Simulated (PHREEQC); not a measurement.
HCl is added in steps, without added water, to 1 kg of water holding 0.0017 mol/kgw Ag2SO4, at 35 °C. O2 is buffered at 0.21 atm. No CO2 enters from the air. Solids allowed: Cerargyrite, Ag2O, Ag2SO4. Others were left out.

Base run: PHREEQC, ion-association model, wateq4f.dat. Each further column changes one thing. The table gives pH.

```
HCl added (mol)  base  Ag2SO4 replaced by Al2(SO4)3 at the same molality  diluted 5-fold with water  Ag2SO4 from 0.0017 to 0.00187 mol/kgw  no solid may form
---------------  ----  -------------------------------------------------  -------------------------  -------------------------------------  -----------------
0                6.84                                               3.79                       6.84                                   6.84               6.84
0.00013          3.98                                                [?]                       3.92                                   3.98               3.98
0.00026          3.67                                               3.63                       3.61                                   3.68               3.67
0.00039          3.50                                                [?]                       3.44                                   3.50               3.50
0.00052          3.37                                               3.38                       3.31                                   3.38               3.37
0.00065          3.27                                               3.29                       3.22                                   3.28               3.27
0.00078          3.19                                               3.21                       3.14                                   3.20               3.19
0.00091          3.13                                                [?]                       3.07                                   3.13               3.13
0.00104          3.07                                               3.09                       3.01                                   3.07               3.07
0.00117          3.02                                               3.04                       2.96                                   3.02               3.02
0.0013           2.97                                               3.00                       2.92                                   2.98               2.97
```

### Question
What belongs in the gaps?

### Answer

- 0.00013, Ag2SO4 replaced by Al2(SO4)3 at the same molality: 3.78
- 0.00039, Ag2SO4 replaced by Al2(SO4)3 at the same molality: 3.49
- 0.00091, Ag2SO4 replaced by Al2(SO4)3 at the same molality: 3.15

 In at least one series the solution becomes supersaturated in solids that the run did not let form, among them Cerargyrite. Solids allowed in the column 'Ag2SO4 replaced by Al2(SO4)3 at the same molality': Boehmite, Basaluminite.
